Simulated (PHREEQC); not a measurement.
0.16 g of hydrous ferric oxide (600 m²/g; 0.2 weak and 0.005 strong sites per Fe, Dzombak-Morel constants, diffuse double layer) in 1 kg of water with 0.05 mol/kgw of an inert sodium salt and 8.8e-06 mol NaH2PO4, at 25 °C; the pH is set by adding NaOH or the inert anion's acid. Oxygen is held at 0.21 atm. The system is closed to CO2. No solid was allowed to form.

Base run: PHREEQC, ion-association model, wateq4f.dat. Each further column changes one thing. The table gives surface charge σ (C/m²).

```json
[
 {"pH": "3", "base": "0.345", "background salt from 0.05 to 0.005 mol/kgw": "0.292", "oxide from 0.16 to 0.8 g/kgw": "0.355", "9e-05 mol/kgw NaAsO2 added": "0.292"},
 {"pH": "3.38", "base": "0.330", "background salt from 0.05 to 0.005 mol/kgw": "0.248", "oxide from 0.16 to 0.8 g/kgw": "0.340", "9e-05 mol/kgw NaAsO2 added": "0.271"},
 {"pH": "4.12", "base": "0.271", "background salt from 0.05 to 0.005 mol/kgw": "0.163", "oxide from 0.16 to 0.8 g/kgw": "0.280", "9e-05 mol/kgw NaAsO2 added": "0.224"},
 {"pH": "4.5", "base": "0.229", "background salt from 0.05 to 0.005 mol/kgw": "0.125", "oxide from 0.16 to 0.8 g/kgw": "0.237", "9e-05 mol/kgw NaAsO2 added": "0.194"},
 {"pH": "4.88", "base": "0.187", "background salt from 0.05 to 0.005 mol/kgw": "?", "oxide from 0.16 to 0.8 g/kgw": "0.193", "9e-05 mol/kgw NaAsO2 added": "0.161"},
 {"pH": "5.62", "base": "0.113", "background salt from 0.05 to 0.005 mol/kgw": "0.050", "oxide from 0.16 to 0.8 g/kgw": "0.118", "9e-05 mol/kgw NaAsO2 added": "0.101"},
 {"pH": "6", "base": "0.084", "background salt from 0.05 to 0.005 mol/kgw": "0.035", "oxide from 0.16 to 0.8 g/kgw": "0.088", "9e-05 mol/kgw NaAsO2 added": "0.076"},
 {"pH": "6.38", "base": "0.060", "background salt from 0.05 to 0.005 mol/kgw": "0.024", "oxide from 0.16 to 0.8 g/kgw": "0.063", "9e-05 mol/kgw NaAsO2 added": "0.055"},
 {"pH": "7.12", "base": "0.027", "background salt from 0.05 to 0.005 mol/kgw": "0.010", "oxide from 0.16 to 0.8 g/kgw": "0.029", "9e-05 mol/kgw NaAsO2 added": "0.025"},
 {"pH": "7.5", "base": "0.015", "background salt from 0.05 to 0.005 mol/kgw": "0.005", "oxide from 0.16 to 0.8 g/kgw": "0.016", "9e-05 mol/kgw NaAsO2 added": "?"},
 {"pH": "7.88", "base": "0.004", "background salt from 0.05 to 0.005 mol/kgw": "0.001", "oxide from 0.16 to 0.8 g/kgw": "0.006", "9e-05 mol/kgw NaAsO2 added": "0.003"},
 {"pH": "8.62", "base": "-0.016", "background salt from 0.05 to 0.005 mol/kgw": "?", "oxide from 0.16 to 0.8 g/kgw": "-0.014", "9e-05 mol/kgw NaAsO2 added": "-0.015"},
 {"pH": "9", "base": "-0.027", "background salt from 0.05 to 0.005 mol/kgw": "-0.010", "oxide from 0.16 to 0.8 g/kgw": "-0.026", "9e-05 mol/kgw NaAsO2 added": "-0.026"}
]
```

**Question.** Complete the blanks.

**Answer.** 
- 4.88, background salt from 0.05 to 0.005 mol/kgw: 0.094
- 7.5, 9e-05 mol/kgw NaAsO2 added: 0.013
- 8.62, background salt from 0.05 to 0.005 mol/kgw: -0.006

H3PO4, which wateq4f.dat lacks, is added to it with the constant of phreeqc.dat. The oxide is taken as insoluble; below pH 4 it would dissolve.
